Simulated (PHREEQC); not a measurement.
PHREEQC input (ion-association model, wateq4f.dat):

```
SOLUTION 1
  temp 25
  units mol/kgw
  pH 7 charge
  F 0.00126
  K 0.00016
  Si 6.1e-06
  S(6) 0.00057
END
```

Output (species under 1e-10 mol/kgw left out):

```
Initial solution 1.

-----------------------------Solution composition------------------------------

	Elements           Molality       Moles

	F                 1.260e-03   1.260e-03
	K                 1.600e-04   1.600e-04
	S(6)              5.700e-04   5.700e-04
	Si                6.100e-06   6.100e-06

----------------------------Description of solution----------------------------

                                       pH  =   2.885      Charge balance
                                       pe  =   4.000
                        Activity of water  =   1.000
                 Ionic strength (mol/kgw)  =   2.037e-03
                       Mass of water (kg)  =   1.000e+00
                 Total alkalinity (eq/kg)  =  -2.240e-03
                       Temperature (°C)  =  25.00
                  Electrical balance (eq)  =  -1.473e-16
 Percent error, 100*(Cat-|An|)/(Cat+|An|)  =  -0.00
                               Iterations  =   9
                                  Total H  = 1.110147e+02
                                  Total O  = 5.550852e+01

----------------------------Distribution of species----------------------------

                                               Log       Log       Log    mole V
   Species          Molality    Activity  Molality  Activity     Gamma  cm³/mol

   H+              1.364e-03   1.302e-03    -2.865    -2.885    -0.020      0.00
   H2O             5.551e+01   9.999e-01     1.744    -0.000     0.000     18.07
F             1.260e-03
   HF              8.141e-04   8.145e-04    -3.089    -3.089     0.000     (0)
   F-              4.387e-04   4.171e-04    -3.358    -3.380    -0.022     (0)
   H2F2            1.728e-06   1.729e-06    -5.762    -5.762     0.000     (0)
   HF2-            1.371e-06   1.304e-06    -5.863    -5.885    -0.022     (0)
   SiF6-2          1.657e-07   1.361e-07    -6.781    -6.866    -0.086     (0)
K             1.600e-04
   K+              1.595e-04   1.517e-04    -3.797    -3.819    -0.022     (0)
   KSO4-           4.718e-07   4.492e-07    -6.326    -6.348    -0.021     (0)
S(6)          5.700e-04
   SO4-2           5.135e-04   4.214e-04    -3.289    -3.375    -0.086     (0)
   HSO4-           5.606e-05   5.334e-05    -4.251    -4.273    -0.022     (0)
   KSO4-           4.718e-07   4.492e-07    -6.326    -6.348    -0.021     (0)
Si            6.100e-06
   H4SiO4          5.934e-06   5.937e-06    -5.227    -5.226     0.000     (0)
   SiF6-2          1.657e-07   1.361e-07    -6.781    -6.866    -0.086     (0)

------------------------------Saturation indices-------------------------------

  Phase               SI** log IAP   log K(298 K,   1 atm)

  Chalcedony       -1.68     -5.23   -3.55  SiO2
  Cristobalite     -1.64     -5.23   -3.59  SiO2
  H2(g)           -13.77    -16.92   -3.15  H2
  H2O(g)           -1.51     -0.00    1.51  H2O
  O2(g)           -55.65    -58.54   -2.89  O2
  Quartz           -1.25     -5.23   -3.98  SiO2
  Silicagel        -2.21     -5.23   -3.02  SiO2
  SiO2(a)          -2.51     -5.23   -2.71  SiO2

**For a gas, SI = log10(fugacity). Fugacity = pressure * phi / 1 atm.
  For ideal gases, phi = 1.
```

No solid was allowed to form. SiF6-2 is the database's only silicon fluoride. Rows of some solids may be left out of the saturation table. The pe isn't typed and stays at its default of 4, so the indices of metals, sulfur and redox gases mean little.
